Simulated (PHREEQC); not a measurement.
PHREEQC input (ion-association model, wateq4f.dat):

```
SOLUTION 1
  temp 45
  units mmol/kgw
  pH 7 charge
  F 63.4
  Si 6.9
  As(5) 2.4
  Cl 0.036
END
```

Output (species under 1e-10 mol/kgw left out):

```
Initial solution 1.

-----------------------------Solution composition------------------------------

	Elements           Molality       Moles

	As(5)             2.400e-03   2.400e-03
	Cl                3.600e-05   3.600e-05
	F                 6.340e-02   6.340e-02
	Si                6.900e-03   6.900e-03

----------------------------Description of solution----------------------------

                                       pH  =   1.869      Charge balance
                                       pe  =   4.000
                        Activity of water  =   0.999
                 Ionic strength (mol/kgw)  =   2.223e-02
                       Mass of water (kg)  =   1.000e+00
                 Total alkalinity (eq/kg)  =  -6.584e-02
                       Temperature (°C)  =  45.00
                  Electrical balance (eq)  =  -1.655e-12
 Percent error, 100*(Cat-|An|)/(Cat+|An|)  =  -0.00
                               Iterations  =   9
                                  Total H  = 1.110555e+02
                                  Total O  = 5.551583e+01

----------------------------Distribution of species----------------------------

                                               Log       Log       Log    mole V
   Species          Molality    Activity  Molality  Activity     Gamma  cm³/mol

   H+              1.533e-02   1.352e-02    -1.814    -1.869    -0.055      0.00
   H2O             5.551e+01   9.992e-01     1.744    -0.000     0.000     18.19
As(5)         2.400e-03
   H3AsO4          1.762e-03   1.771e-03    -2.754    -2.752     0.002     (0)
   H2AsO4-         6.376e-04   5.488e-04    -3.195    -3.261    -0.065     (0)
   HAsO4-2         5.551e-09   3.047e-09    -8.256    -8.516    -0.261     (0)
Cl            3.600e-05
   Cl-             3.600e-05   3.086e-05    -4.444    -4.511    -0.067     (0)
F             6.340e-02
   HF              2.009e-02   2.019e-02    -1.697    -1.695     0.002     (0)
   SiF6-2          6.896e-03   3.851e-03    -2.161    -2.414    -0.253     (0)
   F-              7.996e-04   6.849e-04    -3.097    -3.164    -0.067     (0)
   H2F2            5.002e-04   5.027e-04    -3.301    -3.299     0.002     (0)
   HF2-            6.906e-05   5.915e-05    -4.161    -4.228    -0.067     (0)
Si            6.900e-03
   SiF6-2          6.896e-03   3.851e-03    -2.161    -2.414    -0.253     (0)
   H4SiO4          4.105e-06   4.126e-06    -5.387    -5.384     0.002     (0)

------------------------------Saturation indices-------------------------------

  Phase               SI** log IAP   log K(318 K,   1 atm)

  As2O5(cr)       -13.38     -5.50    7.88  As2O5
  Chalcedony       -2.05     -5.38   -3.33  SiO2
  Cristobalite     -2.05     -5.38   -3.33  SiO2
  H2(g)           -11.74    -14.97   -3.23  H2
  H2O(g)           -1.03     -0.00    1.03  H2O
  O2(g)           -53.39    -56.39   -3.01  O2
  Quartz           -1.68     -5.38   -3.70  SiO2
  Silicagel        -2.57     -5.38   -2.81  SiO2
  SiO2(a)          -2.83     -5.38   -2.56  SiO2

**For a gas, SI = log10(fugacity). Fugacity = pressure * phi / 1 atm.
  For ideal gases, phi = 1.
```

Precipitation was switched off in this run. Species that the database lacks are ignored. Away from 25 °C the constants follow the database's enthalpies or fits; those with neither stay at their 25 °C values. SiF6-2 is the database's only silicon fluoride. Rows of some solids may be left out of the saturation table. The pe isn't typed and stays at its default of 4, so the indices of metals, sulfur and redox gases mean little. Solids whose constants lack an enthalpy keep their 25 °C log K in the table.
